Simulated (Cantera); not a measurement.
**Gas-phase reforming**

An isothermal, constant-pressure homogeneous reactor starts with 41.6 % CH4, 58.2 % CO2, 0.212 % N2, at 1423 K and 293 Torr.

Model: GRI-Mech 3.0 (53 species, 325 reactions), integrated in Cantera.

```csv
t (s),x CH4,x CO2,x HO2,x H,x H2,x C2H,x HCO
8.00e-6,0.416,0.582,<1e-12,7.67e-9,1.47e-7,<1e-12,<1e-12
3.76e-5,0.416,0.582,<1e-12,7.67e-9,7.17e-7,<1e-12,<1e-12
0.000177,0.416,0.582,<1e-12,7.71e-9,3.41e-6,<1e-12,<1e-12
0.000832,0.416,0.582,<1e-12,8.43e-9,1.66e-5,<1e-12,<1e-12
0.00391,0.416,0.582,<1e-12,1.12e-8,9.20e-5,<1e-12,5.06e-12
0.0184,0.415,0.582,<1e-12,2.21e-8,0.000577,<1e-12,5.97e-11
0.0865,0.409,0.580,<1e-12,1.09e-7,0.00500,1.13e-11,2.13e-10
0.407,0.380,0.566,<1e-12,5.02e-7,0.0322,1.81e-10,1.92e-10
1.91,0.287,0.486,<1e-12,1.26e-6,0.0909,7.35e-10,1.81e-10
9.00,0.111,0.250,<1e-12,2.40e-6,0.128,2.14e-9,5.41e-10
```
x: mole fraction; the columns are a selection and need not sum to one.

Equilibrium at this temperature and pressure: CH4 9.61e-7, CO2 0.0330, HO2 <1e-12, H 6.74e-6, H2 0.396, C2H <1e-12, HCO 3.00e-9 (gas phase only).
